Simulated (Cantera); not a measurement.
Standard-state values (1 bar) from the NASA 1993 polynomials, evaluated with Cantera. Values are per mole of reaction as written; species without (g) are pure solids or liquids, kept so even where they would boil at 1 bar.

2 NH4Cl + Mg(g) ⇌ 2 NH3(g) + H2(g) + MgCl2(g)

```csv
T (K),ΔH° (kJ),ΔS° (J/K),ΔG° (kJ),log10 K
650,-26.2,401.4,-287.1,23.07
675,___,___,___,___
700,___,___,___,___
725,-30.5,395.2,-317.0,22.84
750,-32.1,393.0,-326.9,22.77
```

**Question.** Some entries are withheld; supply them.

**Answer.** 
- 675, ΔH° (kJ): -27.5
- 675, ΔS° (J/K): 399.4
- 675, ΔG° (kJ): -297.2
- 675, log10 K: 22.99
- 700, ΔH° (kJ): -29.0
- 700, ΔS° (J/K): 397.3
- 700, ΔG° (kJ): -307.1
- 700, log10 K: 22.92
